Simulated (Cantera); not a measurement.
What does this Cantera script print?

```python
import numpy as np
import cantera as ct

gas_names = """
    F FO FO2 F2 F2O FS2F,fluorodisu H HF HOF HO2 HSO3F H2 H2F2 H2O H2O2 H2S H2SO4 H3F3 H4F4 H5F5 H6F6
    H7F7 O OH O2 O3 S SF SF2 SF3 SF4 SF5 SF6 SH SO SOF2 SO2 SO2F2 SO3 S2 S2F2,thiothiony S2O S8
""".split()
cond_names = """
    H2O(s) H2O(L) H2SO4(L) S(cr1) S(cr2) S(L)
""".split()


def load(file, names, dense=False):
    # The tables refer to 1 bar. Condensed volumes are neglected.
    table = {s.name: s for s in ct.Species.list_from_file(file)}
    out = []
    for n in names:
        d = dict(table[n].input_data)
        d["thermo"] = dict(d["thermo"], **{"reference-pressure": 1e5})
        if dense:
            d["equation-of-state"] = {"model": "constant-volume", "density": "1e6 g/cm^3"}
        out.append(ct.Species.from_dict(d))
    return out


gas = ct.Solution(thermo="ideal-gas", species=load("nasa_gas.yaml", gas_names))
cond = {s.name: ct.Solution(thermo="fixed-stoichiometry", species=[s], name=s.name)
        for s in load("nasa_condensed.yaml", cond_names, dense=True)}
atoms = {
    'HF': {'H': 1, 'F': 1},
    'H2': {'H': 2},
    'SO2': {'S': 1, 'O': 2},
}
top_T = {}  # K; cautious upper limits of use, not melting points


def equilibrate(T, P, feed):
    n = {}
    for name, mol in feed.items():
        for a, k in atoms[name].items():
            n[a] = n.get(a, 0.0) + k * mol
    gas.TPX = T, P, n
    mass = sum(n.values()) * gas.mean_molecular_weight
    gas.equilibrate("TP")
    valid = [c for c in cond.values() if c.min_temp <= T <= top_T.get(c.name, c.max_temp)]
    mix = ct.Mixture([(gas, mass / gas.mean_molecular_weight)] + [(c, 0.0) for c in valid])
    mix.T, mix.P = T, P
    mix.equilibrate("TP", solver="vcs", rtol=1e-11, max_steps=5000)
    return mix


results = []
T = 2998  # K
P = 10000  # Pa
for m in [0.72, 0.9, 1.1, 1.4, 1.7, 2.1, 2.7, 3.3, 4.1]:
    feed = {'HF': 1, 'H2': m, 'SO2': 0.47}  # mol
    mix = equilibrate(T, P, feed)
    results.append((T, P, feed, dict(zip(mix.species_names, mix.species_moles))))

top = {s: max(r[3][s] / sum(r[3][g] for g in gas_names) for r in results) for s in gas_names}
cols = sorted((s for s in top if top[s] > 1e-06), key=lambda s: -top[s])[:5]
seen = [c for c in cond_names if any(r[3].get(c, 0) > 1e-12 for r in results)]
print("log10 of partial pressures in bar; condensed amounts in mol")
print(f"{'n(H2)':>10s}" + "".join(f"{s[:9]:>10s}" for s in cols + seen))
for T, P, feed, n in results:
    ng = sum(n[g] for g in gas_names)
    print(f"{feed['H2']:10.4g}" + "".join(f"{np.log10(max(n[s] / ng * P / 1e5, 1e-99)):10.3f}" for s in cols)
          + "".join(f"{n.get(c, 0):10.4g}" for c in seen))
```

Output:

```
log10 of partial pressures in bar; condensed amounts in mol
     n(H2)        HF        H2         H       H2O        SO
      0.72    -1.413    -1.987    -1.798    -2.110    -2.043
       0.9    -1.448    -1.891    -1.750    -2.068    -2.079
       1.1    -1.483    -1.810    -1.709    -2.042    -2.121
       1.4    -1.532    -1.720    -1.664    -2.023    -2.183
       1.7    -1.576    -1.654    -1.632    -2.019    -2.243
       2.1    -1.629    -1.590    -1.599    -2.025    -2.319
       2.7    -1.698    -1.522    -1.565    -2.046    -2.425
       3.3    -1.758    -1.475    -1.542    -2.073    -2.521
       4.1    -1.828    -1.431    -1.520    -2.112    -2.636
```

These are equilibrium values from Cantera (NASA tables, ideal gas, pure condensed phases), not measurements of a reactor.
